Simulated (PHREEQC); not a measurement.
Part of a PHREEQC output (ion-association model, phreeqc.dat) (species under 1e-09 mol/kgw left out):

```
Initial solution 1.

-----------------------------Solution composition------------------------------

	Elements           Molality       Moles

	C(4)              1.513e-05   1.513e-05  Equilibrium with CO2(g)
	Cl                4.400e-04   4.400e-04
	F                 1.700e-01   1.700e-01
	Na                1.954e-01   1.954e-01
	P                 2.500e-02   2.500e-02

----------------------------Description of solution----------------------------

                                       pH  =   5.408      Charge balance
                                       pe  =   4.000
    Specific Conductance (µS/cm,  25°C)  = 15031
                        Density (g/cm³)  =   1.00659
                               Volume (L)  =   1.00355
                        Activity of water  =   0.994
                 Ionic strength (mol/kgw)  =   1.875e-01
                       Mass of water (kg)  =   1.000e+00
                 Total alkalinity (eq/kg)  =  -6.887e-14
                       Total CO2 (mol/kg)  =   1.513e-05
                       Temperature (°C)  =  25.00
                  Electrical balance (eq)  =   3.211e-13
 Percent error, 100*(Cat-|An|)/(Cat+|An|)  =   0.00
                               Iterations  =  15
                                  Total H  = 1.110624e+02
                                  Total O  = 5.560625e+01

----------------------------Distribution of species----------------------------

                                               Log       Log       Log    mole V
   Species          Molality    Activity  Molality  Activity     Gamma  cm³/mol

   H+              4.886e-06   3.909e-06    -5.311    -5.408    -0.097      0.00
   OH-             3.612e-09   2.572e-09    -8.442    -8.590    -0.147     -3.53
   H2O             5.551e+01   9.935e-01     1.744    -0.003     0.000     18.07
C(4)          1.513e-05
   CO2             1.297e-05   1.355e-05    -4.887    -4.868     0.019     34.43
   HCO3-           2.042e-06   1.531e-06    -5.690    -5.815    -0.125     25.49
   NaHCO3          1.155e-07   1.206e-07    -6.937    -6.919     0.019      1.80
Cl            4.400e-04
   Cl-             4.400e-04   3.170e-04    -3.357    -3.499    -0.142     18.45
F             1.700e-01
   F-              1.598e-01   1.138e-01    -0.796    -0.944    -0.147     -0.94
   NaF             8.786e-03   9.174e-03    -2.056    -2.037     0.019      7.26
   HF              6.390e-04   6.672e-04    -3.195    -3.176     0.019     12.50
   HF2-            3.888e-04   2.913e-04    -3.410    -3.536    -0.125     22.44
Na            1.954e-01
   Na+             1.865e-01   1.401e-01    -0.729    -0.854    -0.124     -0.95
   NaF             8.786e-03   9.174e-03    -2.056    -2.037     0.019      7.26
   NaHPO4-         1.039e-04   7.793e-05    -3.983    -4.108    -0.125     46.95
   NaHCO3          1.155e-07   1.206e-07    -6.937    -6.919     0.019      1.80
P             2.500e-02
   H2PO4-          2.395e-02   1.796e-02    -1.621    -1.746    -0.125     33.80
   HPO4-2          9.365e-04   2.853e-04    -3.028    -3.545    -0.516      8.22
   NaHPO4-         1.039e-04   7.793e-05    -3.983    -4.108    -0.125     46.95
   H3PO4           9.902e-06   1.034e-05    -5.004    -4.986     0.019     47.41

------------------------------Saturation indices-------------------------------

  Phase               SI** log IAP   log K(298 K,   1 atm)

  CO2(g)           -3.40     -4.87   -1.47  CO2	 Pressure   0.0 atm, phi 1.000
  H2(g)           -18.86    -21.97   -3.10  H2
  H2O(g)           -1.51     -0.00    1.50  H2O
  Halite           -5.92     -4.35    1.57  NaCl
  O2(g)           -45.56    -48.45   -2.89  O2

**For a gas, SI = log10(fugacity). Fugacity = pressure * phi / 1 atm.
  For ideal gases, phi = 1.
```

What share of the C does its main species hold, and what mean charge does dissolved C carry?

CO2 holds 86 % of the C; over all its species the charge per C is -0.13.

No solid was allowed to form. Complexes and solids missing from the database can't appear. Rows of some solids may be left out of the saturation table. The pe isn't typed and stays at its default of 4, so the indices of metals, sulfur and redox gases mean little.
